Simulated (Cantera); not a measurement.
A Cantera script and what it prints.

```python
import numpy as np
import cantera as ct

gas_names = """
    C CH CH2 CH3 CH2OH CH3O CH4 CH3OH CN CO CO2 COOH C2 C2H CHCO,ketyl C2H2,acetylene C2H2,vinylidene
    CH2CO,ketene C2H3,vinyl CH3CN CH3CO,acetyl C2H4 C2H4O,ethylen CH3CHO,ethanal CH3COOH (HCOOH)2 C2H5
    C2H6 CH3OCH3 C2H5OH CCN CNC C2N2 C2O C3 C3H3,propargyl C3H4,allene C3H4,propyne C3H4,cyclo-
    C3H5,allyl C3H6,propylene C3H6,cyclo- C3H6O C3H7,n-propyl C3H7,i-propyl C3H8 C3H8O,1propanol
    C3H8O,2propanol C3O2 C4 C4H2 C4H4,1,3-cyclo- C4H6,butadiene C4H6,2-butyne C4H6,cyclo- C4H8,1-butene
    C4H8,cis2-buten C4H8,tr2-butene C4H8,isobutene C4H8,cyclo- (CH3COOH)2 C4H9,n-butyl C4H9,i-butyl
    C4H9,s-butyl C4H9,t-butyl C4H10,isobutane C4H10,n-butane C4N2 C5 C5H6,1,3cyclo- C5H8,cyclo-
    C5H10,1-pentene C5H10,cyclo- C5H11,pentyl C5H11,t-pentyl C5H12,n-pentane C5H12,i-pentane
    CH3C(CH3)2CH3 C6H2 C6H5,phenyl C6H5O,phenoxy C6H6 C6H5OH,phenol C6H10,cyclo- C6H12,1-hexene
    C6H12,cyclo- C6H13,n-hexyl C7H7,benzyl C7H8 C7H8O,cresol C7H14,1-heptene C7H15,n-heptyl
    C7H16,n-heptane C8H8,styrene C8H10,ethylbenz C8H16,1-octene C8H17,n-octyl C8H18,isooctane
    C8H18,n-octane C9H19,n-nonyl C10H8,naphthale C10H21,n-decyl C12H9,o-bipheny C12H10,bipheny H HCN HCO
    HCCN HNC HNCO HNO HNO2 HNO3 HO2 H2 HCHO,formaldehy HCOOH H2O H2O2 N NCO NH NH2 NH3 NH2OH NO NO2 NO3
    N2 N2H2 N2H4 N2O O OH O2 O3 Si SiC SiC2 SiC4H12 SiH SiH2 SiH3 SiH4 SiN SiO SiO2 Si2 Si2C Si2N Si3
""".split()
cond_names = """
    C(gr) C6H6(L) C7H8(L) C8H18(L),n-octa H2O(s) H2O(L) Si(cr) Si(L) SiC(b) SiO2(Lqz) SiO2(hqz) SiO2(L)
    Si2N2O(s) Si3N4(a)
""".split()


def load(file, names, dense=False):
    # The tables refer to 1 bar. Condensed volumes are neglected.
    table = {s.name: s for s in ct.Species.list_from_file(file)}
    out = []
    for n in names:
        d = dict(table[n].input_data)
        d["thermo"] = dict(d["thermo"], **{"reference-pressure": 1e5})
        if dense:
            d["equation-of-state"] = {"model": "constant-volume", "density": "1e6 g/cm^3"}
        out.append(ct.Species.from_dict(d))
    return out


gas = ct.Solution(thermo="ideal-gas", species=load("nasa_gas.yaml", gas_names))
cond = {s.name: ct.Solution(thermo="fixed-stoichiometry", species=[s], name=s.name)
        for s in load("nasa_condensed.yaml", cond_names, dense=True)}
atoms = {
    'TEOS': {'Si': 1, 'C': 8, 'H': 20, 'O': 4},
    'H2O': {'H': 2, 'O': 1},
    'N2': {'N': 2},
}
top_T = {'C(gr)': 4500, 'SiC(b)': 3050, 'Si2N2O(s)': 2100, 'Si3N4(a)': 2400}  # K; cautious upper limits of use, not melting points


def equilibrate(T, P, feed):
    n = {}
    for name, mol in feed.items():
        for a, k in atoms[name].items():
            n[a] = n.get(a, 0.0) + k * mol
    gas.TPX = T, P, n
    mass = sum(n.values()) * gas.mean_molecular_weight
    gas.equilibrate("TP")
    valid = [c for c in cond.values() if c.min_temp <= T <= top_T.get(c.name, c.max_temp)]
    mix = ct.Mixture([(gas, mass / gas.mean_molecular_weight)] + [(c, 0.0) for c in valid])
    mix.T, mix.P = T, P
    mix.equilibrate("TP", solver="vcs", rtol=1e-11, max_steps=5000)
    return mix


results = []
P = 35  # Pa
for T in [550, 650, 750, 850, 950, 1050, 1150, 1250, 1350, 1450, 1550, 1650, 1750]:
    for m in [1.4, 2.7, 4, 5.3, 6.6, 7.9, 9.2, 11, 12, 13, 14, 16]:
        feed = {'TEOS': 1, 'H2O': 0.13, 'N2': m}  # mol
        mix = equilibrate(T, P, feed)
        results.append((T, P, feed, dict(zip(mix.species_names, mix.species_moles))))

for T, P, feed, n in results:
    print(f"{T:7g} {feed['N2']:10.4g}  " + (" + ".join(c for c in cond_names if n.get(c, 0) > 1e-12) or "gas only"))
```

Result:

```
    550        1.4  C(gr) + SiO2(Lqz)
    550        2.7  C(gr) + SiO2(Lqz)
    550          4  C(gr) + SiO2(Lqz)
    550        5.3  C(gr) + SiO2(Lqz)
    550        6.6  C(gr) + SiO2(Lqz)
    550        7.9  C(gr) + SiO2(Lqz)
    550        9.2  C(gr) + SiO2(Lqz)
    550         11  C(gr) + SiO2(Lqz)
    550         12  C(gr) + SiO2(Lqz)
    550         13  C(gr) + SiO2(Lqz)
    550         14  C(gr) + SiO2(Lqz)
    550         16  C(gr) + SiO2(Lqz)
    650        1.4  C(gr) + SiO2(Lqz)
    650        2.7  C(gr) + SiO2(Lqz)
    650          4  C(gr) + SiO2(Lqz)
    650        5.3  C(gr) + SiO2(Lqz)
    650        6.6  C(gr) + SiO2(Lqz)
    650        7.9  C(gr) + SiO2(Lqz)
    650        9.2  C(gr) + SiO2(Lqz)
    650         11  C(gr) + SiO2(Lqz)
    650         12  C(gr) + SiO2(Lqz)
    650         13  C(gr) + SiO2(Lqz)
    650         14  C(gr) + SiO2(Lqz)
    650         16  C(gr) + SiO2(Lqz)
    750        1.4  C(gr) + SiO2(Lqz)
    750        2.7  C(gr) + SiO2(Lqz)
    750          4  C(gr) + SiO2(Lqz)
    750        5.3  C(gr) + SiO2(Lqz)
    750        6.6  C(gr) + SiO2(Lqz)
    750        7.9  C(gr) + SiO2(Lqz)
    750        9.2  C(gr) + SiO2(Lqz)
    750         11  C(gr) + SiO2(Lqz)
    750         12  C(gr) + SiO2(Lqz)
    750         13  C(gr) + SiO2(Lqz)
    750         14  C(gr) + SiO2(Lqz)
    750         16  C(gr) + SiO2(Lqz)
    850        1.4  C(gr) + SiO2(hqz)
    850        2.7  C(gr) + SiO2(hqz)
    850          4  C(gr) + SiO2(hqz)
    850        5.3  C(gr) + SiO2(hqz)
    850        6.6  C(gr) + SiO2(hqz)
    850        7.9  C(gr) + SiO2(hqz)
    850        9.2  C(gr) + SiO2(hqz)
    850         11  C(gr) + SiO2(hqz)
    850         12  C(gr) + SiO2(hqz)
    850         13  C(gr) + SiO2(hqz)
    850         14  C(gr) + SiO2(hqz)
    850         16  C(gr) + SiO2(hqz)
    950        1.4  C(gr) + SiO2(hqz)
    950        2.7  C(gr) + SiO2(hqz)
    950          4  C(gr) + SiO2(hqz)
    950        5.3  C(gr) + SiO2(hqz)
    950        6.6  C(gr) + SiO2(hqz)
    950        7.9  C(gr) + SiO2(hqz)
    950        9.2  C(gr) + SiO2(hqz)
    950         11  C(gr) + SiO2(hqz)
    950         12  C(gr) + SiO2(hqz)
    950         13  C(gr) + SiO2(hqz)
    950         14  C(gr) + SiO2(hqz)
    950         16  C(gr) + SiO2(hqz)
   1050        1.4  C(gr) + SiO2(hqz)
   1050        2.7  C(gr) + SiO2(hqz)
   1050          4  C(gr) + SiO2(hqz) + Si2N2O(s)
   1050        5.3  C(gr) + SiO2(hqz) + Si2N2O(s)
   1050        6.6  C(gr) + SiO2(hqz) + Si2N2O(s)
   1050        7.9  C(gr) + SiO2(hqz) + Si2N2O(s)
   1050        9.2  C(gr) + SiO2(hqz) + Si2N2O(s)
   1050         11  C(gr) + Si2N2O(s)
   1050         12  C(gr) + Si2N2O(s)
   1050         13  C(gr) + Si2N2O(s)
   1050         14  C(gr) + Si2N2O(s)
   1050         16  C(gr) + Si2N2O(s)
   1150        1.4  C(gr) + Si2N2O(s)
   1150        2.7  C(gr) + Si2N2O(s)
   1150          4  C(gr) + Si2N2O(s)
   1150        5.3  C(gr) + Si2N2O(s)
   1150        6.6  C(gr) + Si2N2O(s)
   1150        7.9  C(gr) + Si2N2O(s)
   1150        9.2  C(gr) + Si2N2O(s)
   1150         11  C(gr) + Si2N2O(s)
   1150         12  C(gr) + Si2N2O(s)
   1150         13  C(gr) + Si2N2O(s)
   1150         14  C(gr) + Si2N2O(s)
   1150         16  C(gr) + Si2N2O(s)
   1250        1.4  C(gr) + Si2N2O(s)
   1250        2.7  C(gr) + Si2N2O(s)
   1250          4  C(gr) + Si2N2O(s)
   1250        5.3  C(gr) + Si2N2O(s)
   1250        6.6  C(gr) + Si2N2O(s)
   1250        7.9  C(gr) + Si2N2O(s)
   1250        9.2  C(gr) + Si2N2O(s)
   1250         11  C(gr) + Si2N2O(s)
   1250         12  C(gr) + Si2N2O(s)
   1250         13  C(gr) + Si2N2O(s)
   1250         14  C(gr) + Si2N2O(s)
   1250         16  C(gr) + Si2N2O(s)
   1350        1.4  C(gr) + SiC(b)
   1350        2.7  C(gr) + SiC(b)
   1350          4  C(gr) + SiC(b)
   1350        5.3  C(gr) + SiC(b)
   1350        6.6  C(gr) + SiC(b) + Si2N2O(s)
   1350        7.9  C(gr) + Si2N2O(s)
   1350        9.2  C(gr) + Si2N2O(s)
   1350         11  C(gr) + Si2N2O(s)
   1350         12  C(gr) + Si2N2O(s)
   1350         13  C(gr) + Si2N2O(s)
   1350         14  C(gr) + Si2N2O(s)
   1350         16  C(gr) + Si2N2O(s)
   1450        1.4  C(gr) + SiC(b)
   1450        2.7  C(gr) + SiC(b)
   1450          4  C(gr) + SiC(b)
   1450        5.3  C(gr) + SiC(b)
   1450        6.6  C(gr) + SiC(b)
   1450        7.9  C(gr) + SiC(b)
   1450        9.2  C(gr) + SiC(b)
   1450         11  C(gr) + SiC(b)
   1450         12  C(gr) + SiC(b)
   1450         13  C(gr) + SiC(b)
   1450         14  C(gr) + SiC(b)
   1450         16  C(gr) + SiC(b)
   1550        1.4  C(gr) + SiC(b)
   1550        2.7  C(gr) + SiC(b)
   1550          4  C(gr) + SiC(b)
   1550        5.3  C(gr) + SiC(b)
   1550        6.6  C(gr) + SiC(b)
   1550        7.9  C(gr) + SiC(b)
   1550        9.2  C(gr) + SiC(b)
   1550         11  C(gr) + SiC(b)
   1550         12  C(gr) + SiC(b)
   1550         13  C(gr) + SiC(b)
   1550         14  C(gr) + SiC(b)
   1550         16  C(gr) + SiC(b)
   1650        1.4  C(gr) + SiC(b)
   1650        2.7  C(gr) + SiC(b)
   1650          4  C(gr) + SiC(b)
   1650        5.3  C(gr) + SiC(b)
   1650        6.6  C(gr) + SiC(b)
   1650        7.9  C(gr) + SiC(b)
   1650        9.2  C(gr) + SiC(b)
   1650         11  C(gr) + SiC(b)
   1650         12  C(gr) + SiC(b)
   1650         13  C(gr) + SiC(b)
   1650         14  C(gr) + SiC(b)
   1650         16  C(gr) + SiC(b)
   1750        1.4  C(gr) + SiC(b)
   1750        2.7  C(gr) + SiC(b)
   1750          4  C(gr) + SiC(b)
   1750        5.3  C(gr) + SiC(b)
   1750        6.6  C(gr) + SiC(b)
   1750        7.9  C(gr) + SiC(b)
   1750        9.2  C(gr) + SiC(b)
   1750         11  C(gr) + SiC(b)
   1750         12  C(gr) + SiC(b)
   1750         13  C(gr) + SiC(b)
   1750         14  C(gr) + SiC(b)
   1750         16  C(gr) + SiC(b)
```

Method: chemical equilibrium by Gibbs-energy minimisation in Cantera with the NASA 1993 tables (ideal gas, pure condensed phases). The feed counts by its element totals alone. N2 is the only nitrogen source here; it is nearly inert below about 1500 K, so the nitride shown seldom forms there in practice. Mutual solubility and eutectic melting of coexisting phases are not modelled.
